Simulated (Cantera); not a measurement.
**Stirred combustor or abatement burner**

A perfectly stirred reactor is fed with C2H4 : O2 : N2 = 1 : 2.5 : 9.4 (molar parts), equivalence ratio 1.2, at 100000 Pa; it is adiabatic with a 450 K inlet, and is followed from long to short residence time, starting on the burning branch (τ in s: 0.029, 0.01, 0.0037, 0.0013, 0.00047, 0.00017, 6.1e-05, 2.2e-05, 7.8e-06).

Model: GRI-Mech 3.0 (53 species, 325 reactions), integrated in Cantera. GRI-Mech 3.0 was tuned for natural gas; its chemistry of ethylene as a main component is partial and can be far from experiment.

```tsv
τ (s)	T (K)	x C2H4	x O2	x H2	x C2H6	x CH4	x NO2
0.029	2412	2.25e-6	0.00236	0.0166	1.50e-12	2.91e-7	9.80e-8
0.010	2378	5.30e-6	0.00357	0.0174	4.55e-12	4.48e-7	8.10e-8
0.0037	2328	1.14e-5	0.00536	0.0185	1.29e-11	6.42e-7	5.89e-8
0.0013	2258	2.60e-5	0.00782	0.0199	4.17e-11	1.06e-6	3.68e-8
0.00047	2183	6.20e-5	0.0106	0.0213	1.58e-10	2.13e-6	2.24e-8
0.00017	2110	0.000163	0.0140	0.0224	8.18e-10	5.46e-6	1.42e-8
6.1e-5	2024	0.000521	0.0208	0.0232	7.90e-9	1.93e-5	9.02e-9
2.2e-5	450	0.0775	0.194	<1e-12	<1e-12	<1e-12	<1e-12
7.8e-6	450	0.0775	0.194	<1e-12	<1e-12	<1e-12	<1e-12
```
x: mole fraction; the columns are a selection and need not sum to one.
